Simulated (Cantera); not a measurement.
Predominance diagram of Al at 1450 K against the partial pressures of O2 and N2 (log10, bar). Source: NASA polynomial tables (part measured, part estimated), evaluated in Cantera. Candidates: Al(l), AlN(s), Al2O3(s). Only these pure phases compete in this equilibrium. 

Task: Which phase is stable at these pairs, and which metal-bearing vapour leads over it? (-5.2, -11.2); (-22, 0); (-6.5, -15); (-5.2, -15); (-1.3, 0); (-12.9, -9.4); (-3.9, -1.9)

Result: 
| log p(O2) | log p(N2) | phase | chief vapour | log p (bar) |
|---|---|---|---|---|
| -5.2 | -11.2 | Al2O3(s) | AlO | -19.0 |
| -22 | 0 | AlN(s) | Al | -11.0 |
| -6.5 | -15 | Al2O3(s) | AlO | -18.7 |
| -5.2 | -15 | Al2O3(s) | AlO | -19.0 |
| -1.3 | 0 | Al2O3(s) | AlO2 | -18.5 |
| -12.9 | -9.4 | Al2O3(s) | AlO | -17.1 |
| -3.9 | -1.9 | Al2O3(s) | AlO2 | -19.1 |
